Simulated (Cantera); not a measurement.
Cantera run:

```python
import numpy as np
import cantera as ct

gas_names = """
    C CF CF2 CF3 CF4 CH CHF3 CH2 CH2F2 CH3 CH3F CH4 C2 C2F2 C2F4 C2H C2HF C2H2,acetylene C2H2,vinylidene
    C2H3,vinyl C2H4 C2H5 C2H6 C3 C3H3,propargyl C3H4,allene C3H4,propyne C3H4,cyclo- C3H5,allyl
    C3H6,propylene C3H6,cyclo- C3H7,n-propyl C3H7,i-propyl C3H8 C4 C4H2 C4H4,1,3-cyclo- C4H6,butadiene
    C4H6,2-butyne C4H6,cyclo- C4H8,1-butene C4H8,cis2-buten C4H8,tr2-butene C4H8,isobutene C4H8,cyclo-
    C4H9,n-butyl C4H9,i-butyl C4H9,s-butyl C4H9,t-butyl C4H10,isobutane C4H10,n-butane C5 C5H6,1,3cyclo-
    C5H8,cyclo- C5H10,1-pentene C5H10,cyclo- C5H11,pentyl C5H11,t-pentyl C5H12,n-pentane C5H12,i-pentane
    CH3C(CH3)2CH3 C6H2 C6H5,phenyl C6H6 C6H10,cyclo- C6H12,1-hexene C6H12,cyclo- C6H13,n-hexyl
    C7H7,benzyl C7H8 C7H14,1-heptene C7H15,n-heptyl C7H16,n-heptane C8H8,styrene C8H10,ethylbenz
    C8H16,1-octene C8H17,n-octyl C8H18,isooctane C8H18,n-octane C9H19,n-nonyl C10H8,naphthale
    C10H21,n-decyl C12H9,o-bipheny C12H10,bipheny F F2 H HF H2 H2F2 H3F3 H4F4 H5F5 H6F6 H7F7 Si SiC SiC2
    SiC4H12 SiF SiF2 SiF3 SiF4 SiH SiHF3 SiH2 SiH2F2 SiH3 SiH3F SiH4 Si2 Si2C Si3
""".split()
cond_names = """
    C(gr) C6H6(L) C7H8(L) C8H18(L),n-octa Si(cr) Si(L) SiC(b)
""".split()


def load(file, names, dense=False):
    # The tables refer to 1 bar. Condensed volumes are neglected.
    table = {s.name: s for s in ct.Species.list_from_file(file)}
    out = []
    for n in names:
        d = dict(table[n].input_data)
        d["thermo"] = dict(d["thermo"], **{"reference-pressure": 1e5})
        if dense:
            d["equation-of-state"] = {"model": "constant-volume", "density": "1e6 g/cm^3"}
        out.append(ct.Species.from_dict(d))
    return out


gas = ct.Solution(thermo="ideal-gas", species=load("nasa_gas.yaml", gas_names))
cond = {s.name: ct.Solution(thermo="fixed-stoichiometry", species=[s], name=s.name)
        for s in load("nasa_condensed.yaml", cond_names, dense=True)}
atoms = {
    'SiF4': {'Si': 1, 'F': 4},
    'C2H4': {'C': 2, 'H': 4},
    'H2': {'H': 2},
}
top_T = {'C(gr)': 4500, 'SiC(b)': 3050}  # K; cautious upper limits of use, not melting points


def equilibrate(T, P, feed):
    n = {}
    for name, mol in feed.items():
        for a, k in atoms[name].items():
            n[a] = n.get(a, 0.0) + k * mol
    gas.TPX = T, P, n
    mass = sum(n.values()) * gas.mean_molecular_weight
    gas.equilibrate("TP")
    valid = [c for c in cond.values() if c.min_temp <= T <= top_T.get(c.name, c.max_temp)]
    mix = ct.Mixture([(gas, mass / gas.mean_molecular_weight)] + [(c, 0.0) for c in valid])
    mix.T, mix.P = T, P
    mix.equilibrate("TP", solver="vcs", rtol=1e-11, max_steps=5000)
    return mix


results = []
feed = {'SiF4': 1, 'C2H4': 0.037, 'H2': 6}  # mol
T = 1123  # K
P = 740  # Pa
mix = equilibrate(T, P, feed)
results.append((T, P, feed, dict(zip(mix.species_names, mix.species_moles))))
print(gas.report(threshold=1e-06))
for i in range(1, mix.n_phases):
    print(f"{mix.phase(i).name:16s} {mix.phase_moles(i):12.5e} mol")
```

Result:

```
       temperature   1123 K
          pressure   740 Pa
           density   0.0013033 kg/m^3
  mean mol. weight   16.445 kg/kmol
   phase of matter   gas

                          1 kg             1 kmol
                     ---------------   ---------------
          enthalpy       -1.1921e+07       -1.9604e+08  J
   internal energy       -1.2488e+07       -2.0537e+08  J
           entropy             15039        2.4731e+05  J/K
    Gibbs function       -2.8809e+07       -4.7377e+08  J
 heat capacity c_p              2492             40982  J/K
 heat capacity c_v            1986.4             32667  J/K

                      mass frac. Y      mole frac. X     chem. pot. / RT
                     ---------------   ---------------   ---------------
               CH4        0.00015562        0.00015953           -47.419
                HF         0.0017776         0.0014612           -63.608
                H2           0.10506           0.85702           -22.862
              SiF2        5.9259e-06        1.4747e-06           -115.73
              SiF3         0.0020045        0.00038745           -167.91
              SiF4           0.88542            0.1399           -220.08
             SiHF3         0.0055626         0.0010626           -179.34
            SiH2F2        1.6842e-05        4.0672e-06           -138.59
     [ +105 minor]        8.0142e-08        4.8789e-07

C(gr)             7.28711e-02 mol
Si(cr)            0.00000e+00 mol
SiC(b)            0.00000e+00 mol
```

Equilibrium computed with Cantera from the NASA thermochemical tables; the gas is ideal and each condensed phase is pure. The tables' values for SiF3 are old estimates; treat these amounts as uncertain.
